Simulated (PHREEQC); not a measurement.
Part of a PHREEQC output (ion-association model, phreeqc.dat) (species under 1e-09 mol/kgw left out):

```
Initial solution 1.

-----------------------------Solution composition------------------------------

	Elements           Molality       Moles

	Br                2.300e-03   2.300e-03
	Ca                2.600e-02   2.600e-02
	Cl                1.320e-01   1.320e-01
	Cu(2)             4.000e-02   4.000e-02

----------------------------Description of solution----------------------------

                                       pH  =   2.736      Charge balance
                                       pe  =   4.000
    Specific Conductance (µS/cm,  25°C)  = 12886
                        Density (g/cm³)  =   1.00442
                               Volume (L)  =   1.00402
                        Activity of water  =   0.997
                 Ionic strength (mol/kgw)  =   1.918e-01
                       Mass of water (kg)  =   1.000e+00
                 Total alkalinity (eq/kg)  =  -2.300e-03
                       Temperature (°C)  =  25.00
                  Electrical balance (eq)  =   7.614e-12
 Percent error, 100*(Cat-|An|)/(Cat+|An|)  =   0.00
                               Iterations  =   9
                                  Total H  = 1.110147e+02
                                  Total O  = 5.550622e+01

----------------------------Distribution of species----------------------------

                                               Log       Log       Log    mole V
   Species          Molality    Activity  Molality  Activity     Gamma  cm³/mol

   H+              2.300e-03   1.838e-03    -2.638    -2.736    -0.097      0.00
   H2O             5.551e+01   9.966e-01     1.744    -0.001     0.000     18.07
Br            2.300e-03
   Br-             2.300e-03   1.606e-03    -2.638    -2.794    -0.156     24.92
Ca            2.600e-02
   Ca+2            2.600e-02   8.452e-03    -1.585    -2.073    -0.488    -17.23
Cl            1.320e-01
   Cl-             1.277e-01   9.175e-02    -0.894    -1.037    -0.143     18.45
   CuCl+           4.062e-03   2.931e-03    -2.391    -2.533    -0.142      1.12
   CuCl2           1.382e-04   1.444e-04    -3.860    -3.840     0.019     31.02
   CuCl3-          6.515e-08   4.701e-08    -7.186    -7.328    -0.142     (0)
Cu(2)         4.000e-02
   Cu+2            3.580e-02   1.187e-02    -1.446    -1.926    -0.480    -25.77
   CuCl+           4.062e-03   2.931e-03    -2.391    -2.533    -0.142      1.12
   CuCl2           1.382e-04   1.444e-04    -3.860    -3.840     0.019     31.02
   CuOH+           8.918e-08   6.434e-08    -7.050    -7.192    -0.142     (0)
   CuCl3-          6.515e-08   4.701e-08    -7.186    -7.328    -0.142     (0)
   Cu2(OH)2+2      5.781e-09   1.811e-09    -8.238    -8.742    -0.504     (0)

------------------------------Saturation indices-------------------------------

  Phase               SI** log IAP   log K(298 K,   1 atm)

  H2(g)           -13.52    -16.62   -3.10  H2
  H2O(g)           -1.50     -0.00    1.50  H2O
  O2(g)           -56.25    -59.14   -2.89  O2

**For a gas, SI = log10(fugacity). Fugacity = pressure * phi / 1 atm.
  For ideal gases, phi = 1.
```

Problem. What share of the Cu does its main species hold, and what mean charge does dissolved Cu carry?

Solution. Cu+2 holds 89 % of the Cu; over all its species the charge per Cu is 1.89.

No solid was allowed to form. Rows of some solids may be left out of the saturation table. The pe isn't typed and stays at its default of 4, so the indices of metals, sulfur and redox gases mean little.
